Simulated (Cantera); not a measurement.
Standard-state values (1 bar) from the NASA 1993 polynomials, evaluated with Cantera. Values are per mole of reaction as written; species without (g) are pure solids or liquids, kept so even where they would boil at 1 bar. VO: taken at fixed stoichiometry.

3 H2O2(g) + 2 NO2(g) + 10 VO = 10 VO2(g) + 2 NH3(g)

```csv
T (K),ΔH° (kJ),ΔS° (J/K),ΔG° (kJ),log10 K,condensed phases
798,2153.6,1296.9,1118.6,-73.22,VO(s)
948,[?],[?],[?],[?],VO(s)
1098,2087.2,1226.7,740.3,-35.22,VO(s)
1248,[?],[?],[?],[?],VO(s)
1398,2007.7,1162.9,382.0,-14.27,VO(s)
1548,1963.0,1132.5,209.8,-7.08,VO(s)
1698,1914.9,1102.9,42.2,-1.30,VO(s)
1848,1863.5,1073.9,-121.1,3.42,VO(s)
1998,1808.8,1045.5,-280.0,7.32,VO(s)
2148,1219.2,759.7,-412.6,10.03,VO(l)
2298,[?],[?],[?],[?],VO(l)
```

### Question
Some entries are withheld; supply them.

### Answer

- 948, ΔH° (kJ): 2122.0
- 948, ΔS° (J/K): 1260.8
- 948, ΔG° (kJ): 926.8
- 948, log10 K: -51.07
- 1248, ΔH° (kJ): 2049.2
- 1248, ΔS° (J/K): 1194.2
- 1248, ΔG° (kJ): 558.7
- 1248, log10 K: -23.39
- 2298, ΔH° (kJ): 1182.3
- 2298, ΔS° (J/K): 743.1
- 2298, ΔG° (kJ): -525.3
- 2298, log10 K: 11.94
